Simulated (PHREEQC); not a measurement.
0.053 g of hydrous ferric oxide (600 m²/g; 0.2 weak and 0.005 strong sites per Fe, Dzombak-Morel constants, diffuse double layer) in 1 kg of water with 0.05 mol/kgw of an inert sodium salt and 2.3e-07 mol/kgw NaAsO2, at 25 °C; the pH is set by adding NaOH or the inert anion's acid. The system is closed to oxygen. The system is closed to CO2. Precipitation was switched off in this run.

All values are PHREEQC results (ion-association model, wateq4f.dat), not measurements.

| pH | As sorbed (%) | surface charge σ (C/m²) | surface potential ψ (mV) |
|---|---|---|---|
| 3 | 52.6 | 0.357 | 169 |
| 3.38 | 70.3 | 0.342 | 167 |
| 3.75 | 81.6 | 0.316 | 164 |
| 4.12 | 88.0 | 0.281 | 158 |
| 4.5 | 91.5 | 0.238 | 149 |
| 4.88 | 93.4 | 0.194 | 139 |
| 5.25 | 94.5 | 0.154 | 127 |
| 5.62 | 95.1 | 0.119 | 114 |
| 6 | 95.5 | 0.089 | 99 |
| 6.38 | 95.7 | 0.064 | 84 |
| 6.75 | 95.8 | 0.045 | 67 |
| 7.12 | 95.9 | 0.030 | 50 |
| 7.5 | 95.8 | 0.017 | 31 |
| 7.88 | 95.7 | 0.006 | 12 |
| 8.25 | 95.4 | -0.004 | -7 |
| 8.62 | 94.6 | -0.014 | -26 |
| 9 | 92.6 | -0.026 | -45 |

Species that the database lacks are ignored. The oxide is taken as insoluble; below pH 4 it would dissolve.
